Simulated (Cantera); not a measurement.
What does this Cantera script print?

```python
import numpy as np
import cantera as ct

gas = ct.Solution("gri30.yaml")
gas.TPX = 1375, 790000, {'C2H4': 1, 'O2': 5.66, 'N2': 43.6}
reactor = ct.IdealGasReactor(gas, energy="on", clone=False)
net = ct.ReactorNet([reactor])
net.rtol, net.atol = 1e-08, 1e-16
show = ['C2H4', 'O2', 'H2O', 'CH2', 'HCO', 'NO', 'C2H']
times = np.geomspace(9e-06, 1, 13)

steps = ct.SolutionArray(gas, extra=["t"])
rows = []
print(f"{'t/s':>10s}{'T/K':>9s}{'P/Pa':>11s}" + "".join(f"{s:>11s}" for s in show))
for t in times:
    while net.time < t:
        t_next = net.step()
        steps.append(gas.state, t=t_next)
    rows.append([np.interp(t, steps.t, y) for y in (steps.T, steps.P, *steps(*show).X.T)])
    print(f"{t:10.3e}{rows[-1][0]:9.1f}{rows[-1][1]:11.4g}" + "".join(f"{x:11.3e}" for x in rows[-1][2:]))
rate = np.gradient(steps.T, steps.t)
print("integrator steps:", len(steps.t))
if steps.T.max() > steps.T[0] + 200:
    print(f"time of steepest temperature rise: {steps.t[rate.argmax()]:.4e} s")
gas.TPX = 1375, 790000, {'C2H4': 1, 'O2': 5.66, 'N2': 43.6}
gas.equilibrate("UV")
print(f"equilibrium (UV): T = {gas.T:.1f} K  " + "  ".join(f"{s} {gas[s].X[0]:.3e}" for s in show))
```

Output:

```
       t/s      T/K       P/Pa       C2H4         O2        H2O        CH2        HCO         NO        C2H
 9.000e-06   1375.0    7.9e+05  1.990e-02  1.126e-01  2.923e-08  5.255e-14  2.484e-10  5.564e-17  3.574e-16
 2.370e-05   1376.4  7.909e+05  1.965e-02  1.123e-01  8.124e-05  2.883e-08  8.802e-07  3.751e-12  4.039e-11
 6.240e-05   2243.2  1.292e+06  4.138e-25  5.310e-02  3.813e-02  1.143e-15  5.961e-10  4.038e-05  9.096e-22
 1.643e-04   2272.1  1.306e+06  2.901e-27  5.261e-02  3.889e-02  4.218e-17  2.843e-11  7.090e-05  1.478e-23
 4.327e-04   2272.2  1.307e+06  1.385e-28  5.257e-02  3.890e-02  2.131e-18  2.655e-11  1.301e-04  7.146e-25
 1.139e-03   2271.8  1.306e+06  2.432e-31  5.250e-02  3.890e-02  1.291e-20  2.643e-11  2.838e-04  1.455e-27
 3.000e-03   2270.7  1.306e+06  1.803e-31  5.230e-02  3.890e-02  1.173e-20  2.614e-11  6.742e-04  1.120e-27
 7.900e-03   2268.0  1.304e+06  1.664e-31  5.184e-02  3.891e-02  1.102e-20  2.544e-11  1.606e-03  1.022e-27
 2.080e-02   2262.6  1.301e+06  1.421e-31  5.091e-02  3.893e-02  9.713e-21  2.408e-11  3.483e-03  8.541e-28
 5.477e-02   2255.7  1.297e+06  1.161e-31  4.969e-02  3.896e-02  8.223e-21  2.242e-11  5.923e-03  6.776e-28
 1.442e-01   2252.2  1.295e+06  1.052e-31  4.910e-02  3.897e-02  7.576e-21  2.164e-11  7.116e-03  6.055e-28
 3.798e-01   2252.0  1.295e+06  1.045e-31  4.906e-02  3.897e-02  7.535e-21  2.159e-11  7.196e-03  6.010e-28
 1.000e+00   2252.0  1.295e+06  1.045e-31  4.906e-02  3.897e-02  7.535e-21  2.159e-11  7.196e-03  6.010e-28
integrator steps: 1661
time of steepest temperature rise: 3.2253e-05 s
equilibrium (UV): T = 2252.0 K  C2H4 1.352e-31  O2 4.906e-02  H2O 3.897e-02  CH2 1.496e-20  HCO 2.159e-11  NO 7.196e-03  C2H 6.696e-28
```

Computed with Cantera and GRI-Mech 3.0 (53 species, 325 reactions). GRI-Mech 3.0 was tuned for natural gas; its chemistry of ethylene as a main component is partial and can be far from experiment.
